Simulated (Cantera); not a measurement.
An adiabatic, constant-volume homogeneous reactor starts with 3.97 % C2H4, 20.2 % O2, 75.9 % N2, equivalence ratio 0.59, at 1050 K and 9.87 atm.

Detailed kinetics in Cantera: GRI-Mech 3.0 (53 species, 325 reactions). GRI-Mech 3.0 was tuned for natural gas; its chemistry of ethylene as a main component is partial and can be far from experiment.

Q: Predict: time of steepest temperature rise; temperature at 7.00 s; equilibrium temperature; x(O2) at 7.00 s.

A: 
```
Item                                                               Value
---------------------------------  -------------------------------------
time of steepest temperature rise                                32.2 ms
temperature at 7.00 s                                             2642 K
equilibrium temperature                                           2642 K
x(O2) at 7.00 s                    0.0738 (gas-phase equilibrium 0.0738)
```
